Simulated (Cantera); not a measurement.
An isothermal, constant-pressure homogeneous reactor starts with C2H4 : O2 : N2 = 0.007 : 0.019 : 1 (molar parts), at 1300 K and 3.26 atm. Integrator tolerance rtol = 1e-08.

Cantera simulation using GRI-Mech 3.0 (53 species, 325 reactions); the numbers are that mechanism's predictions, not measurements. GRI-Mech 3.0 was tuned for natural gas; its chemistry of ethylene as a main component is partial and can be far from experiment. The temperature is held fixed by assumption; the heat of reaction is taken as removed at once.

Question: What does this change do: 0.012 parts CH4 added?

Answer: 
| quantity | before | after |
|---|---|---|
| x(C2H4) at 1.00 s | <1e-12 (gas-phase equilibrium <1e-12) | 0.000148 (gas-phase equilibrium <1e-12) |
| x(O2) at 1.00 s | 8.69e-11 (gas-phase equilibrium <1e-12) | 1.99e-5 (gas-phase equilibrium <1e-12) |
| x(H2O) at 1.00 s | 0.0121 (gas-phase equilibrium 0.0121) | 0.0151 (gas-phase equilibrium 0.00789) |
| x(C2H2) at 1.00 s | <1e-12 (gas-phase equilibrium <1e-12) | 0.00110 (gas-phase equilibrium <1e-12) |
| x(CH2O) at 1.00 s | 5.68e-12 (gas-phase equilibrium 5.52e-12) | 9.92e-8 (gas-phase equilibrium 9.06e-10) |
